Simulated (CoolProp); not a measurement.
The fluid at 298.15 K and 0.0685 MPa is compressed adiabatically to 0.159 MPa with isentropic efficiency 0.6. The same conditions are run with several fluids, on thermodynamics alone (safety and materials aside).

The numbers come from the reference Helmholtz-energy equation of state of each fluid (CF3OCH3 (HFE-143m): Akasaka 2012; neopentane: Lemmon 2006; R404A: Lemmon 2003; R114: Platzer 1990; R152A: Outcalt 1996) in CoolProp. The equations of Platzer and Polt are older, rougher fits. Blends and air are pseudo-pure fits.

| fluid | work (kJ/kg) | final temperature (K) | final density (kg/m³) |
|---|---|---|---|
| CF3OCH3 (HFE-143m) | ___ | 336.5 | 5.83 |
| neopentane | 48.0 | 327.0 | 4.41 |
| R404A | 36.6 | 339.6 | 5.59 |
| R114 | 20.4 | 328.2 | 10.3 |
| R152A | 54.5 | ___ | ___ |

**Question.** Fill in the missing entries.

**Answer.** 
- CF3OCH3 (HFE-143m), work (kJ/kg): 35.4
- R152A, final temperature (K): 349.5
- R152A, final density (kg/m³): 3.68
